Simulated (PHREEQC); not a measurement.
0.12 g of hydrous ferric oxide (600 m²/g; 0.2 weak and 0.005 strong sites per Fe, Dzombak-Morel constants, diffuse double layer) in 1 kg of water with 0.1 mol/kgw of an inert sodium salt and 5.2e-05 mol/kgw PbCl2 and 0.00038 mol/kgw NaH2PO4, at 25 °C; the pH is set by adding NaOH or the inert anion's acid. Oxygen is held at 0.21 atm. CO2 from the air is kept out. Precipitation was switched off in this run.

Computed with PHREEQC (ion-association model, wateq4f.dat).

Question: Predict Pb sorbed (%) at pH = 4, 7, 8.

Answer: 
```tsv
pH	Pb sorbed (%)
4	10.4
7	99.6
8	100.0
```

Along this series the solution becomes supersaturated in solids that the run did not let form, among them Clpyromorphite, Hxypyromorphite. H3PO4, which wateq4f.dat lacks, is added to it with the constant of phreeqc.dat. The database has no phosphate complexes of Pb.
